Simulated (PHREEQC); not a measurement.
Part of a PHREEQC output (ion-association model, wateq4f.dat) (species under 1e-09 mol/kgw left out):

```
Initial solution 1.

-----------------------------Solution composition------------------------------

	Elements           Molality       Moles

	As(5)             5.000e-02   5.000e-02
	F                 1.028e-02   1.028e-02
	N(-3)             8.600e-04   8.600e-04
	S(6)              1.200e-01   1.200e-01
	Si                4.300e-04   4.300e-04

----------------------------Description of solution----------------------------

                                       pH  =   0.937      Charge balance
                                       pe  =   4.000
                        Activity of water  =   0.995
                 Ionic strength (mol/kgw)  =   1.658e-01
                       Mass of water (kg)  =   1.000e+00
                 Total alkalinity (eq/kg)  =  -2.994e-01
                       Temperature (°C)  =  25.00
                  Electrical balance (eq)  =  -4.966e-17
 Percent error, 100*(Cat-|An|)/(Cat+|An|)  =  -0.00
                               Iterations  =  14
                                  Total H  = 1.114140e+02
                                  Total O  = 5.618641e+01

----------------------------Distribution of species----------------------------

                                               Log       Log       Log    mole V
   Species          Molality    Activity  Molality  Activity     Gamma  cm³/mol

   H+              1.437e-01   1.157e-01    -0.842    -0.937    -0.094      0.00
   H2O             5.551e+01   9.945e-01     1.744    -0.002     0.000     18.07
As(5)         5.000e-02
   H3AsO4          4.719e-02   4.902e-02    -1.326    -1.310     0.017     (0)
   H2AsO4-         2.814e-03   2.124e-03    -2.551    -2.673    -0.122     (0)
   HAsO4-2         3.914e-09   1.270e-09    -8.407    -8.896    -0.489     (0)
F             1.028e-02
   HF              7.604e-03   7.900e-03    -2.119    -2.102     0.017     (0)
   SiF6-2          3.826e-04   1.216e-04    -3.417    -3.915    -0.498     (0)
   H2F2            1.566e-04   1.626e-04    -3.805    -3.789     0.017     (0)
   F-              6.306e-05   4.553e-05    -4.200    -4.342    -0.141     (0)
   HF2-            1.912e-06   1.380e-06    -5.719    -5.860    -0.141     (0)
N(-3)         8.600e-04
   NH4+            7.929e-04   5.984e-04    -3.101    -3.223    -0.122     (0)
   NH4SO4-         6.709e-05   5.037e-05    -4.173    -4.298    -0.124     (0)
S(6)          1.200e-01
   HSO4-           9.906e-02   7.350e-02    -1.004    -1.134    -0.130     (0)
   SO4-2           2.087e-02   6.534e-03    -1.680    -2.185    -0.504     (0)
   NH4SO4-         6.709e-05   5.037e-05    -4.173    -4.298    -0.124     (0)
Si            4.300e-04
   SiF6-2          3.826e-04   1.216e-04    -3.417    -3.915    -0.498     (0)
   H4SiO4          4.739e-05   4.924e-05    -4.324    -4.308     0.017     (0)

------------------------------Saturation indices-------------------------------

  Phase               SI** log IAP   log K(298 K,   1 atm)

  As2O5(cr)       -10.84     -2.61    8.23  As2O5
  Chalcedony       -0.75     -4.30   -3.55  SiO2
  Cristobalite     -0.72     -4.30   -3.59  SiO2
  H2(g)            -9.87    -13.02   -3.15  H2
  H2O(g)           -1.51     -0.00    1.51  H2O
  NH3(g)          -13.30    -11.53    1.77  NH3
  O2(g)           -63.45    -66.34   -2.89  O2
  Quartz           -0.32     -4.30   -3.98  SiO2
  Silicagel        -1.28     -4.30   -3.02  SiO2
  SiO2(a)          -1.59     -4.30   -2.71  SiO2

**For a gas, SI = log10(fugacity). Fugacity = pressure * phi / 1 atm.
  For ideal gases, phi = 1.
```

Task: What share of the Si does its main species hold, and what mean charge does dissolved Si carry?

Result: SiF6-2 holds 89 % of the Si; over all its species the charge per Si is -1.78.

Precipitation was switched off in this run. SiF6-2 is the database's only silicon fluoride. Rows of some solids may be left out of the saturation table. The pe isn't typed and stays at its default of 4, so the indices of metals, sulfur and redox gases mean little.
